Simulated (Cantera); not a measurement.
An adiabatic, constant-volume homogeneous reactor starts with 6.54 % C2H4, 19.6 % O2, 73.9 % N2, equivalence ratio 1.0, at 975 K and 13500 Torr.

Model: GRI-Mech 3.0 (53 species, 325 reactions), integrated in Cantera. GRI-Mech 3.0 was tuned for natural gas; its chemistry of ethylene as a main component is partial and can be far from experiment. The pressure lies above the range GRI-Mech 3.0 was tuned for (to about 10 atm). Below about 1000 K GRI-Mech 3.0 lacks low-temperature oxidation paths. Above 3000 K some thermodynamic fits are extrapolated.

**Question.** Predict: time of steepest temperature rise; temperature at 0.600 s; equilibrium temperature; x(O2) at 0.600 s; x(H2O) at 0.600 s; x(H2) at 0.600 s; x(O) at 0.600 s; x(OH) at 0.600 s.

**Answer.** 
```json
{
  "time_of_steepest_temperature_rise": "53.8 ms",
  "temperature at 0.600 s": "3090 K",
  "equilibrium_temperature": "3090 K",
  "x(O2) at 0.600 s": "0.0144 (gas-phase equilibrium 0.0144)",
  "x(H2O) at 0.600 s": "0.112 (gas-phase equilibrium 0.112)",
  "x(H2) at 0.600 s": "0.00736 (gas-phase equilibrium 0.00736)",
  "x(O) at 0.600 s": "0.00240 (gas-phase equilibrium 0.00240)",
  "x(OH) at 0.600 s": "0.0125 (gas-phase equilibrium 0.0125)"
}
```
